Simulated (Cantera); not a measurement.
**Thermodynamics of fluorocarbon and chlorocarbon gases, feed CCl₄ + H₂**

Charge: 1 mol CCl₄, 1.4 mol H₂, at 0.133 bar.

Cantera equilibrium calculation (NASA polynomials, part measured and part estimated; ideal gas, pure solids and liquids). Candidate condensed phases: C, C₆H₆, C₇H₈, C₈H₁₈; 91 gas species. Rates play no part.

From 1727 °C to 2002 °C the condensed part is C(graphite). The main C-bearing gas is C₂Cl₂ at 1727 °C and C₂HCl at 2002 °C.

```
T (°C)  x HCl   x Cl    x Cl₂      x H₂       x H  n C(graphite)
------  -----  -----  -------  --------  --------  -------------
1727    0.712  0.270   0.0178   7.67e-5   3.90e-5          1.000
1752    0.710  0.274   0.0153  0.000103   5.34e-5          1.000
1777    0.709  0.278   0.0130  0.000137   7.28e-5          1.000
1802    0.707  0.281   0.0112  0.000183   9.87e-5          1.000
1827    0.706  0.284  0.00955  0.000243  0.000133          1.000
1852    0.705  0.287  0.00818  0.000321  0.000178          1.000
1877    0.703  0.289  0.00702  0.000423  0.000238          1.000
1902    0.702  0.291  0.00604  0.000555  0.000315          1.000
1927    0.701  0.293  0.00521  0.000723  0.000415          1.000
1952    0.700  0.294  0.00451  0.000937  0.000543          1.000
1977    0.698  0.296  0.00391   0.00121  0.000707          1.000
2002    0.697  0.297  0.00340   0.00155  0.000914          1.000
```
x: gas mole fraction; n: condensed amount in mol.
